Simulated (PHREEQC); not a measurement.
Part of a PHREEQC output (ion-association model, wateq4f.dat) (species under 1e-09 mol/kgw left out):

```
Initial solution 1.

-----------------------------Solution composition------------------------------

	Elements           Molality       Moles

	C(4)              2.700e-03   2.700e-03
	Cl                3.500e-04   3.500e-04
	Cs                3.500e-04   3.500e-04
	K                 5.400e-03   5.400e-03
	S(6)              4.900e-03   4.900e-03
	Se(4)             8.400e-03   8.400e-03

----------------------------Description of solution----------------------------

                                       pH  =   2.294      Charge balance
                                       pe  =   4.000
                        Activity of water  =   1.000
                 Ionic strength (mol/kgw)  =   1.499e-02
                       Mass of water (kg)  =   1.000e+00
                 Total alkalinity (eq/kg)  =  -2.120e-02
                       Total CO2 (mol/kg)  =   2.700e-03
                       Temperature (°C)  =  20.00
                  Electrical balance (eq)  =  -8.121e-19
 Percent error, 100*(Cat-|An|)/(Cat+|An|)  =  -0.00
                               Iterations  =   9
                                  Total H  = 1.110336e+02
                                  Total O  = 5.555642e+01

----------------------------Distribution of species----------------------------

                                               Log       Log       Log    mole V
   Species          Molality    Activity  Molality  Activity     Gamma  cm³/mol

   H+              5.642e-03   5.081e-03    -2.249    -2.294    -0.045      0.00
   H2O             5.551e+01   9.995e-01     1.744    -0.000     0.000     18.05
C(4)          2.700e-03
   CO2             2.700e-03   2.709e-03    -2.569    -2.567     0.001     (0)
   HCO3-           2.487e-07   2.212e-07    -6.604    -6.655    -0.051     (0)
Cl            3.500e-04
   Cl-             3.500e-04   3.090e-04    -3.456    -3.510    -0.054     (0)
Cs            3.500e-04
   Cs+             3.500e-04   3.099e-04    -3.456    -3.509    -0.053     (0)
K             5.400e-03
   K+              5.322e-03   4.699e-03    -2.274    -2.328    -0.054     (0)
   KSO4-           7.760e-05   6.902e-05    -4.110    -4.161    -0.051     (0)
S(6)          4.900e-03
   SO4-2           3.678e-03   2.284e-03    -2.434    -2.641    -0.207     (0)
   HSO4-           1.144e-03   1.014e-03    -2.942    -2.994    -0.052     (0)
   KSO4-           7.760e-05   6.902e-05    -4.110    -4.161    -0.051     (0)
Se(4)         8.400e-03
   H2SeO3          6.014e-03   6.035e-03    -2.221    -2.219     0.001     (0)
   HSeO3-          2.386e-03   2.112e-03    -2.622    -2.675    -0.053     (0)
   SeO3-2          2.140e-09   1.315e-09    -8.670    -8.881    -0.212     (0)

------------------------------Saturation indices-------------------------------

  Phase               SI** log IAP   log K(293 K,   1 atm)

  CO2(g)           -1.16     -2.57   -1.41  CO2
  H2(g)           -12.59    -15.72   -3.13  H2
  H2O(g)           -1.64     -0.00    1.64  H2O
  O2(g)           -59.73    -62.59   -2.85  O2
  SeO2             -5.09    -13.47   -8.38  SeO2

**For a gas, SI = log10(fugacity). Fugacity = pressure * phi / 1 atm.
  For ideal gases, phi = 1.
```

Task: What share of the Se does its main species hold, and what mean charge does dissolved Se carry?

Result: H2SeO3 holds 72 % of the Se; over all its species the charge per Se is -0.28.

Precipitation was switched off in this run. Rows of some solids may be left out of the saturation table. The pe isn't typed and stays at its default of 4, so the indices of metals, sulfur and redox gases mean little.
